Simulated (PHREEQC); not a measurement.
PHREEQC input (ion-association model, wateq4f.dat):

```
SOLUTION 1
  temp 20
  units mol/kgw
  pH 7 charge
  S(-2) 0.00048
  Cl 0.14049
  Ni 0.07
END
```

Output:

```
Initial solution 1.

-----------------------------Solution composition------------------------------

	Elements           Molality       Moles

	Cl                1.405e-01   1.405e-01
	Ni                7.000e-02   7.000e-02
	S(-2)             4.800e-04   4.800e-04

----------------------------Description of solution----------------------------

                                       pH  =   3.406      Charge balance
                                       pe  =   4.000
                        Activity of water  =   0.997
                 Ionic strength (mol/kgw)  =   1.936e-01
                       Mass of water (kg)  =   1.000e+00
                 Total alkalinity (eq/kg)  =  -4.900e-04
                       Temperature (°C)  =  20.00
                  Electrical balance (eq)  =   5.508e-17
 Percent error, 100*(Cat-|An|)/(Cat+|An|)  =   0.00
                               Iterations  =   8
                                  Total H  = 1.110139e+02
                                  Total O  = 5.550622e+01

----------------------------Distribution of species----------------------------

                                               Log       Log       Log    mole V
   Species          Molality    Activity  Molality  Activity     Gamma  cm³/mol

   H+              4.902e-04   3.922e-04    -3.310    -3.406    -0.097      0.00
   OH-             2.425e-11   1.725e-11   -10.615   -10.763    -0.148     (0)
   H2O             5.551e+01   9.966e-01     1.744    -0.001     0.000     18.05
Cl            1.405e-01
   Cl-             1.313e-01   9.401e-02    -0.882    -1.027    -0.145     (0)
   NiCl+           6.196e-03   4.645e-03    -2.208    -2.333    -0.125     (0)
   NiCl2           1.516e-03   1.585e-03    -2.819    -2.800     0.019     (0)
H(0)          2.191e-18
   H2              1.096e-18   1.146e-18   -17.960   -17.941     0.019     (0)
Ni            7.000e-02
   Ni+2            6.229e-02   1.967e-02    -1.206    -1.706    -0.501     (0)
   NiCl+           6.196e-03   4.645e-03    -2.208    -2.333    -0.125     (0)
   NiCl2           1.516e-03   1.585e-03    -2.819    -2.800     0.019     (0)
   NiOH+           6.437e-09   4.825e-09    -8.191    -8.317    -0.125     (0)
   Ni(OH)2         1.215e-14   1.270e-14   -13.916   -13.896     0.019     (0)
   Ni(OH)3-        4.304e-22   3.227e-22   -21.366   -21.491    -0.125     (0)
O(0)          0.000e+00
   O2              0.000e+00   0.000e+00   -58.162   -58.142     0.019     (0)
S(-2)         4.800e-04
   H2S             4.798e-04   5.017e-04    -3.319    -3.300     0.019     (0)
   HS-             1.757e-07   1.250e-07    -6.755    -6.903    -0.148     (0)
   S-2             8.941e-17   2.718e-17   -16.049   -16.566    -0.517     (0)

------------------------------Saturation indices-------------------------------

  Phase               SI** log IAP   log K(293 K,   1 atm)

  Bunsenite        -7.64      5.11   12.75  NiO
  H2(g)           -14.81    -17.94   -3.13  H2
  H2O(g)           -1.64     -0.00    1.64  H2O
  H2S(g)           -2.36     -3.30   -0.94  H2S
  Millerite         2.87     -5.20   -8.07  NiS
  Ni(OH)2          -5.32      5.10   10.42  Ni(OH)2
  O2(g)           -55.29    -58.14   -2.85  O2
  Sulfur            6.56     -8.57  -15.12  S

**For a gas, SI = log10(fugacity). Fugacity = pressure * phi / 1 atm.
  For ideal gases, phi = 1.
```

Precipitation was switched off in this run. The solution is supersaturated, for example in Millerite, so a real one may precipitate; this is no full list. Complexes and solids missing from the database can't appear. The polysulfide entries of wateq4f.dat were taken out for this run. Rows of some solids may be left out of the saturation table. The pe isn't typed and stays at its default of 4, so the indices of metals, sulfur and redox gases mean little.
